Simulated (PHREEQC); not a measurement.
## Brine

Consider water at 25 °C with 0.18 mol Na2SO4, 0.0014 mol Na2B4O7 and 0.66 mol KBr per kg of water. Closed to the air; pH follows from the charge balance.

All values are PHREEQC results (Pitzer model, pitzer.dat), not measurements.

Question: Give the saturation index SI = log(IAP/K) of Boric_acid,s (B(OH)3), NaBO2:4H2O (NaBO2:4H2O), Arcanite (K2SO4), Mirabilite (Na2SO4:10H2O), before anything precipitates. Which could form?

Answer: Boric_acid,s -2.63; NaBO2:4H2O -3.87; Arcanite -0.88; Mirabilite -2.09. All of them are undersaturated. (pH 9.05.)

In brines, pH and single-ion activities rest on the MacInnes convention.
